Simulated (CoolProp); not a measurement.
A simple Rankine cycle with R1234ze(E): condensing at 297.15 K, boiler at 2.9 MPa, turbine inlet 419 K, turbine efficiency 0.9, pump efficiency 0.7, no recuperator. Each further row changes one setting.

The numbers come from the reference Helmholtz-energy equation of state, Thol 2016 in CoolProp.

```
case                             thermal efficiency (%)  net work (kJ/kg)  heat in (kJ/kg)  turbine exit temperature (K)  volume ratio over the turbine
-------------------------------  ----------------------  ----------------  ---------------  ----------------------------  -----------------------------
as stated                                          13.7              36.3              265                         359.4                           6.26
condensing temperature 289.15 K                    15.1              41.7              [?]                         352.6                           7.99
boiler pressure 2.03 MPa                            [?]              31.6              275                           [?]                           4.20
turbine efficiency 0.8                             12.0              31.9              265                         363.7                            [?]
```

Question: Fill in the missing entries.

Answer: 
- condensing temperature 289.15 K, heat in (kJ/kg): 276
- boiler pressure 2.03 MPa, thermal efficiency (%): 11.5
- boiler pressure 2.03 MPa, turbine exit temperature (K): 374.1
- turbine efficiency 0.8, volume ratio over the turbine: 6.35
